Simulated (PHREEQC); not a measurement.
PHREEQC input (ion-association model, wateq4f.dat):

```
SOLUTION 1
  temp 20
  units mol/kgw
  pH 7 charge
  S(6) 0.291
  Ni 0.28
END
```

Output (species under 1e-08 mol/kgw left out):

```
Initial solution 1.

-----------------------------Solution composition------------------------------

	Elements           Molality       Moles

	Ni                2.800e-01   2.800e-01
	S(6)              2.910e-01   2.910e-01

----------------------------Description of solution----------------------------

                                       pH  =   2.318      Charge balance
                                       pe  =   4.000
                        Activity of water  =   0.993
                 Ionic strength (mol/kgw)  =   5.065e-01
                       Mass of water (kg)  =   1.000e+00
                 Total alkalinity (eq/kg)  =  -2.200e-02
                       Temperature (°C)  =  20.00
                  Electrical balance (eq)  =  -2.363e-12
 Percent error, 100*(Cat-|An|)/(Cat+|An|)  =  -0.00
                               Iterations  =  13
                                  Total H  = 1.110344e+02
                                  Total O  = 5.667022e+01

----------------------------Distribution of species----------------------------

                                               Log       Log       Log    mole V
   Species          Molality    Activity  Molality  Activity     Gamma  cm³/mol

   H+              6.289e-03   4.813e-03    -2.201    -2.318    -0.116      0.00
   H2O             5.551e+01   9.928e-01     1.744    -0.003     0.000     18.05
Ni            2.800e-01
   NiSO4           1.529e-01   1.719e-01    -0.815    -0.765     0.051     (0)
   Ni+2            1.262e-01   3.693e-02    -0.899    -1.433    -0.534     (0)
   Ni(SO4)2-2      8.217e-04   2.404e-04    -3.085    -3.619    -0.534     (0)
S(6)          2.910e-01
   NiSO4           1.529e-01   1.719e-01    -0.815    -0.765     0.051     (0)
   SO4-2           1.207e-01   2.493e-02    -0.918    -1.603    -0.685     (0)
   HSO4-           1.571e-02   1.049e-02    -1.804    -1.979    -0.176     (0)
   Ni(SO4)2-2      8.217e-04   2.404e-04    -3.085    -3.619    -0.534     (0)

------------------------------Saturation indices-------------------------------

  Phase               SI** log IAP   log K(293 K,   1 atm)

  Bunsenite        -9.55      3.20   12.75  NiO
  H2(g)           -12.64    -15.76   -3.13  H2
  H2O(g)           -1.64     -0.00    1.64  H2O
  Morenosite       -0.66     -3.06   -2.40  NiSO4:7H2O
  Ni(OH)2          -7.22      3.20   10.42  Ni(OH)2
  Ni4(OH)6SO4     -25.45      6.55   32.00  Ni4(OH)6SO4
  O2(g)           -59.65    -62.50   -2.85  O2
  Retgersite       -1.00     -3.05   -2.05  NiSO4:6H2O

**For a gas, SI = log10(fugacity). Fugacity = pressure * phi / 1 atm.
  For ideal gases, phi = 1.
```

This is a speciation only: nothing precipitates in the calculation. Rows of some solids may be left out of the saturation table. The pe isn't typed and stays at its default of 4, so the indices of metals, sulfur and redox gases mean little.
